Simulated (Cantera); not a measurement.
Charge: 1 mol SiF4, 0.041 mol C3H8, a varied amount of H2, at 0.00133 bar.

Equilibrium computed with Cantera from the NASA thermochemical tables; the gas is ideal and each condensed phase is pure. Candidate condensed phases: C, C6H6, C7H8, C8H18, Si, SiC; 113 gas species. The tables' values for SiF2, SiF3 are old estimates. The numbers say what is thermodynamically allowed, not how fast it happens.

Task: What condenses at these points (T in K, n(H2) in mol): (1225, 80); (1325, 33); (1325, 100); (1275, 51); (1425, 33)?

Result: 
```csv
T (K),n(H2) in mol,condensed phases,Si condensed (%)
1225,80,C + SiC,4.9
1325,33,C + SiC,4.8
1325,100,SiC,12.2
1275,51,C + SiC,5.0
1425,33,C + SiC,8.7
```
